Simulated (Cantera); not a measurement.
A freely propagating, adiabatic, planar premixed flame of C2H6 : O2 : N2 = 1 : 3.18 : 12 (molar parts), unburnt at 500 K and 100000 Pa; multicomponent transport, grid criteria slope 0.08 and curve 0.16, no radiation.

Detailed kinetics in Cantera: GRI-Mech 3.0 (53 species, 325 reactions). Burning velocities carry a grid error of a few per cent, more on coarse grids.

**Question.** Predict: laminar burning velocity; thermal thickness; peak x(OH); peak x(H2); peak x(CH3).

**Answer.** laminar burning velocity: 101 cm/s
thermal thickness: 0.314 mm
peak x(OH): 0.00921
peak x(H2): 0.0289
peak x(CH3): 0.00399
